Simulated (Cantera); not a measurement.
An adiabatic, constant-volume homogeneous reactor starts with CH4 : O2 : N2 = 1 : 4.55 : 17.1 (molar parts), equivalence ratio 0.44, at 1100 K and 1.80 bar. Integrator tolerance rtol = 1e-08.

Model: GRI-Mech 3.0 (53 species, 325 reactions), integrated in Cantera.

Task: What does this change do: initial temperature 1100 to 975 K?

Result: 
```tsv
quantity	before	after
time of steepest temperature rise	75.1 ms	0.610 s
temperature at 10.0 s	2248 K	2155 K
equilibrium temperature	2248 K	2155 K
x(CH4) at 10.0 s	<1e-12 (gas-phase equilibrium <1e-12)	<1e-12 (gas-phase equilibrium <1e-12)
x(O2) at 10.0 s	0.107 (gas-phase equilibrium 0.107)	0.108 (gas-phase equilibrium 0.108)
x(CH2O) at 10.0 s	<1e-12 (gas-phase equilibrium <1e-12)	<1e-12 (gas-phase equilibrium <1e-12)
x(H2O2) at 10.0 s	2.09e-7 (gas-phase equilibrium 2.09e-7)	1.71e-7 (gas-phase equilibrium 1.71e-7)
x(C2H4) at 10.0 s	<1e-12 (gas-phase equilibrium <1e-12)	<1e-12 (gas-phase equilibrium <1e-12)
```
Below about 1000 K GRI-Mech 3.0 lacks low-temperature oxidation paths.

Task: What does this change do: initial temperature 1100 to 1323 K?

Result: 
```csv
quantity,before,after
time of steepest temperature rise,75.1 ms,3.53 ms
temperature at 10.0 s,2248 K,2404 K
equilibrium temperature,2248 K,2404 K
x(CH4) at 10.0 s,<1e-12 (gas-phase equilibrium <1e-12),<1e-12 (gas-phase equilibrium <1e-12)
x(O2) at 10.0 s,0.107 (gas-phase equilibrium 0.107),0.104 (gas-phase equilibrium 0.104)
x(CH2O) at 10.0 s,<1e-12 (gas-phase equilibrium <1e-12),1.11e-12 (gas-phase equilibrium 1.11e-12)
x(H2O2) at 10.0 s,2.09e-7 (gas-phase equilibrium 2.09e-7),2.81e-7 (gas-phase equilibrium 2.81e-7)
x(C2H4) at 10.0 s,<1e-12 (gas-phase equilibrium <1e-12),<1e-12 (gas-phase equilibrium <1e-12)
```

Task: What does this change do: O2 4.55 to 2.6 parts?

Result: 
```tsv
quantity	before	after
time of steepest temperature rise	75.1 ms	0.168 s
temperature at 10.0 s	2248 K	2344 K
equilibrium temperature	2248 K	2344 K
x(CH4) at 10.0 s	<1e-12 (gas-phase equilibrium <1e-12)	<1e-12 (gas-phase equilibrium <1e-12)
x(O2) at 10.0 s	0.107 (gas-phase equilibrium 0.107)	0.0262 (gas-phase equilibrium 0.0262)
x(CH2O) at 10.0 s	<1e-12 (gas-phase equilibrium <1e-12)	2.69e-12 (gas-phase equilibrium 2.69e-12)
x(H2O2) at 10.0 s	2.09e-7 (gas-phase equilibrium 2.09e-7)	1.47e-7 (gas-phase equilibrium 1.47e-7)
x(C2H4) at 10.0 s	<1e-12 (gas-phase equilibrium <1e-12)	<1e-12 (gas-phase equilibrium <1e-12)
```
